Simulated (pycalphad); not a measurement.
An equivalent pycalphad script:

```python
from pycalphad import Database, equilibrium, calculate, variables as v
import numpy as np
db = Database('COST507.tdb')
comps = ['SI', 'Y', 'VA']
phases = ['BCC_A2', 'DIAMOND_A4', 'HCP_A3', 'LIQUID', 'SI2Y_H', 'SI2Y_R', 'SI3Y5', 'SI4Y5', 'SI5Y3_H', 'SI5Y3_R', 'SIY']
eq = equilibrium(db, comps, phases, {v.X('Y'): 0.603, v.T: np.arange(2450, 499, -40), v.P: 101325, v.N: 1}, output=['HM', 'SM'])
```

CALPHAD calculation (pycalphad, COST 507 light-alloy database (1999)), 1 atm. These are 1990s assessments: newer ones move some temperatures and phases. Amounts are mole fractions of atoms. Kinetics are ignored, which matters at the lower temperatures.

Results at three of the temperatures:

```
T = 2370.00 K, P = 101325 Pa, N = 1 mol of atoms
G = -218257 J/mol, H = 44194 J/mol, S = 110.74 J/(mol K)  (SER reference)
chemical potentials (J/mol): Si -214190, Y -220935
phase             fraction      x(Si)       x(Y)
LIQUID              1.0000     0.3970     0.6030
```

```
T = 2010.00 K, P = 101325 Pa, N = 1 mol of atoms
G = -182271 J/mol, H = -23009 J/mol, S = 79.24 J/(mol K)  (SER reference)
chemical potentials (J/mol): Si -177387, Y -185487
phase             fraction      x(Si)       x(Y)
SI3Y5               0.6832     0.3750     0.6250
SI4Y5               0.3168     0.4444     0.5556
```

```
T = 1570.00 K, P = 101325 Pa, N = 1 mol of atoms
G = -149199 J/mol, H = -38004 J/mol, S = 70.83 J/(mol K)  (SER reference)
chemical potentials (J/mol): Si -154209, Y -145900
phase             fraction      x(Si)       x(Y)
SI3Y5               0.6832     0.3750     0.6250
SI4Y5               0.3168     0.4444     0.5556
```

Changes of the phase set, refined by bisection:

| T (K) | phases above | phases below |
|---|---|---|
| 2129.1 | liquid | liquid + SI3Y5 |
| 2113.9 | liquid + SI3Y5 | SI3Y5 + SI4Y5 |

Database names, with the compositions (at.%) that they take in these runs: SI3Y5: Y 62 Si 38; SI4Y5: Y 56 Si 44.
